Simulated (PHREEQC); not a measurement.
0.63 mol of Quartz (SiO2) reacts with 1 kg of water at 25 °C by the database's rate law, with 0.35 m² per mol, salt factor 1. Oxygen alone is held at its pressure in air (log pO2 = -0.68). No CO2 enters from the air. Nothing may precipitate in this run.

Equilibrium calculation in PHREEQC: ion-association model, phreeqc.dat.

Problem. Predict SI of Quartz at time (s) = 25100, 63100, 631000, 3980000.

Solution. 
```csv
time (s),SI of Quartz
25100,-5.97
63100,-5.57
631000,-4.57
3980000,-3.77
```

Complexes and solids missing from the database can't appear.
